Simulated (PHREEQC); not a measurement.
Consider water at 87 °C with 0.15 mol/kgw HF, 4.8e-05 mol/kgw (CH3)4NF and 0.00053 mol/kgw H2SiF6. Closed to the air; pH follows from the charge balance.

The numbers come from PHREEQC with the ion-association model, wateq4f.dat.

Q: Give the saturation index SI = log(IAP/K) of Quartz (SiO2), Chalcedony (SiO2), before anything precipitates. Which could form?

A: Quartz -5.17; Chalcedony -5.44. All of them are undersaturated. (pH 2.16.)

(CH3)4N+ isn't in the database: it is added as a free cation with an ion size of 4 Å. wateq4f.dat counts part of the HF as a dimer, H2F2, which phreeqc.dat doesn't know; its constant is uncertain. Constants without temperature data keep their 25 °C values here. SiF6-2 is the database's only silicon fluoride.
